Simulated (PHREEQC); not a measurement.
Solution (27 °C): 0.012 mol HF, 0.036 mol ZnSO4 and 0.0084 mol MnSO4 per kg of water. Closed to the air; pH follows from the charge balance.

All values are PHREEQC results (ion-association model, wateq4f.dat), not measurements.

Problem. Give the saturation index SI = log(IAP/K) of Goslarite (ZnSO4:7H2O), ZnF2 (ZnF2), before anything precipitates. Which could form?

Solution. Goslarite -2.28; ZnF2 -5.67. All of them are undersaturated. (pH 2.74.)

A positive SI says that a solid can form, not how fast.
